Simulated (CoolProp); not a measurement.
Isopentane at 298.15 K and 0.398 MPa flows at 0.15 m/s in a round tube of 50 mm bore and 15 µm roughness, fully developed (64/Re and Nu = 3.66 if laminar; Colebrook and Gnielinski if turbulent). Each further row changes one setting.

Values from CoolProp's reference Helmholtz-energy equation of state, Lemmon 2006. It is a short technical equation, of lower accuracy than the large ones.

```json
[
 {"case": "as stated", "Reynolds number": "?", "Darcy friction factor": "?", "pressure drop (Pa/m)": "?", "heat-transfer coefficient (W/(m² K))": "?", "mass flow (kg/h)": "?"},
 {"case": "velocity 0.3 m/s", "Reynolds number": "47500", "Darcy friction factor": "?", "pressure drop (Pa/m)": "?", "heat-transfer coefficient (W/(m² K))": "539", "mass flow (kg/h)": "1310"},
 {"case": "diameter 100 mm", "Reynolds number": "47500", "Darcy friction factor": "0.0216", "pressure drop (Pa/m)": "?", "heat-transfer coefficient (W/(m² K))": "265", "mass flow (kg/h)": "2610"}
]
```

Complete the blanks.


- as stated, Reynolds number: 23800
- as stated, Darcy friction factor: 0.0255
- as stated, pressure drop (Pa/m): 3.53
- as stated, heat-transfer coefficient (W/(m² K)): 293
- as stated, mass flow (kg/h): 653
- velocity 0.3 m/s, Darcy friction factor: 0.0221
- velocity 0.3 m/s, pressure drop (Pa/m): 12.3
- diameter 100 mm, pressure drop (Pa/m): 1.50

Viscosity comes from a separate model (Chung 1988), a generic estimate that can be far off for the liquid and wasn't checked against measurements. Thermal conductivity comes from a separate model (Vassiliou 2015).
